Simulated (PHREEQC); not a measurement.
1.9 mol of Quartz (SiO2) reacts with 1 kg of water at 10 °C by the database's rate law, with 5 m² per mol, salt factor 1. O2 is buffered at 0.21 atm. No CO2 enters from the air. No other solid was allowed to form.

All values are PHREEQC results (ion-association model, phreeqc.dat), not measurements.

```
time (s)    pH  dissolved Si (mol/kgw)  SI of Quartz
--------  ----  ----------------------  ------------
90000     7.27                 2.54e-9         -4.38
143000    7.27                 4.03e-9         -4.18
226000    7.27                 6.38e-9         -3.98
358000    7.27                 1.01e-8         -3.78
568000    7.27                 1.60e-8         -3.58
900000    7.27                 2.54e-8         -3.38
1430000   7.27                 4.03e-8         -3.18
2260000   7.27                 6.37e-8         -2.98
3580000   7.27                 1.01e-7         -2.78
5680000   7.26                 1.60e-7         -2.58
9000000   7.26                 2.53e-7         -2.38
1.43e7    7.26                 4.02e-7         -2.18
2.26e7    7.26                 6.34e-7         -1.99
3.58e7    7.26                 1.00e-6         -1.79
5.68e7    7.26                 1.58e-6         -1.59
9.00e7    7.25                 2.48e-6         -1.39
```

Species that the database lacks are ignored. Away from 25 °C the constants follow the database's enthalpies or fits; those with neither stay at their 25 °C values.
